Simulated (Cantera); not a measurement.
Cantera with NASA thermochemical tables; ideal gases at 1 bar, condensed phases pure. Values are per mole of reaction as written; species without (g) are pure solids or liquids, kept so even where they would boil at 1 bar.

NiS2 = 2 S + Ni

| T (K) | ΔH° (kJ) | ΔS° (J/K) | ΔG° (kJ) | log10 K | condensed phases |
|---|---|---|---|---|---|
| 300 | 131.4 | 22.0 | 124.8 | -21.72 | NiS2(s), S(s), Ni(s) |
| 425 | … | … | … | … | NiS2(s), S(l), Ni(s) |
| 450 | … | … | … | … | NiS2(s), S(l), Ni(s) |
| 475 | 138.7 | 40.2 | 119.6 | -13.15 | NiS2(s), S(l), Ni(s) |
| 500 | … | … | … | … | NiS2(s), S(l), Ni(s) |
| 525 | … | … | … | … | NiS2(s), S(l), Ni(s) |

Problem. Fill in the missing entries.

Solution. 
- 425, ΔH° (kJ): 136.9
- 425, ΔS° (J/K): 36.3
- 425, ΔG° (kJ): 121.5
- 425, log10 K: -14.93
- 450, ΔH° (kJ): 137.7
- 450, ΔS° (J/K): 38.2
- 450, ΔG° (kJ): 120.5
- 450, log10 K: -13.99
- 500, ΔH° (kJ): 139.6
- 500, ΔS° (J/K): 42.1
- 500, ΔG° (kJ): 118.5
- 500, log10 K: -12.38
- 525, ΔH° (kJ): 140.5
- 525, ΔS° (J/K): 43.9
- 525, ΔG° (kJ): 117.4
- 525, log10 K: -11.69
